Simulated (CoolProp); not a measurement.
The fluid at 298.15 K and 0.847 MPa expands adiabatically to 0.0606 MPa with isentropic efficiency 0.85. The same conditions are run with several fluids, on thermodynamics alone (safety and materials aside).

Computed with CoolProp (reference Helmholtz-energy equation of state of each fluid (C2F6 (R116): Lemmon 2006; CF4 (R14): Platzer 1990; R1123: Akasaka 2020; R410A: Lemmon 2003)). The equations of Platzer and Polt are older, rougher fits. Blends and air are pseudo-pure fits.

Question: Rank C2F6 (R116), CF4 (R14), R1123, R410A by work (kJ/kg), highest first.

Answer: R410A (57.9), R1123 (53.4), CF4 (R14) (51.0), C2F6 (R116) (34.3)

| fluid | final temperature (K) | final phase | final density (kg/m³) |
|---|---|---|---|
| C2F6 (R116) | 243.8 | gas | 4.18 |
| CF4 (R14) | 212.2 | gas | 3.04 |
| R1123 | 216.9 | gas | 2.81 |
| R410A | 212.2 | two-phase, vapour fraction 0.979 | 2.63 |
